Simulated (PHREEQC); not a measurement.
Part of a PHREEQC output (ion-association model, wateq4f.dat) (species under 1e-09 mol/kgw left out):

```
Initial solution 1.

-----------------------------Solution composition------------------------------

	Elements           Molality       Moles

	Cl                3.490e-03   3.490e-03
	Li                1.900e-04   1.900e-04
	N(-3)             3.300e-03   3.300e-03
	Na                9.800e-04   9.800e-04

----------------------------Description of solution----------------------------

                                       pH  =   8.137      Charge balance
                                       pe  =   4.000
                        Activity of water  =   1.000
                 Ionic strength (mol/kgw)  =   3.499e-03
                       Mass of water (kg)  =   1.000e+00
                 Total alkalinity (eq/kg)  =   9.800e-04
                       Temperature (°C)  =  52.00
                  Electrical balance (eq)  =  -3.317e-18
 Percent error, 100*(Cat-|An|)/(Cat+|An|)  =  -0.00
                               Iterations  =   9
                                  Total H  = 1.110247e+02
                                  Total O  = 5.550623e+01

----------------------------Distribution of species----------------------------

                                               Log       Log       Log    mole V
   Species          Molality    Activity  Molality  Activity     Gamma  cm³/mol

   OH-             8.753e-06   8.174e-06    -5.058    -5.088    -0.030     (0)
   H+              7.760e-09   7.292e-09    -8.110    -8.137    -0.027      0.00
   H2O             5.551e+01   9.999e-01     1.744    -0.000     0.000     18.25
Cl            3.490e-03
   Cl-             3.490e-03   3.260e-03    -2.457    -2.487    -0.030     (0)
Li            1.900e-04
   Li+             1.900e-04   1.780e-04    -3.721    -3.750    -0.028     (0)
N(-3)         3.300e-03
   NH4+            2.329e-03   2.176e-03    -2.633    -2.662    -0.029     (0)
   NH3             9.713e-04   9.713e-04    -3.013    -3.013     0.000     (0)
Na            9.800e-04
   Na+             9.800e-04   9.163e-04    -3.009    -3.038    -0.029     (0)

------------------------------Saturation indices-------------------------------

  Phase               SI** log IAP   log K(325 K,   1 atm)

  H2(g)           -24.27    -27.53   -3.26  H2
  H2O(g)           -0.87     -0.00    0.87  H2O
  Halite           -7.16     -5.52    1.64  NaCl
  NH3(g)           -4.29     -3.01    1.27  NH3
  O2(g)           -26.29    -29.33   -3.04  O2

**For a gas, SI = log10(fugacity). Fugacity = pressure * phi / 1 atm.
  For ideal gases, phi = 1.
```

Task: What share of the N does its main species hold, and what mean charge does dissolved N carry?

Result: NH4+ holds 71 % of the N; over all its species the charge per N is 0.71.

Precipitation was switched off in this run. At this temperature some constants are extrapolated from 25 °C, and those without enthalpy data are left unchanged. Rows of some solids may be left out of the saturation table. The pe isn't typed and stays at its default of 4, so the indices of metals, sulfur and redox gases mean little. Solids whose constants lack an enthalpy keep their 25 °C log K in the table.
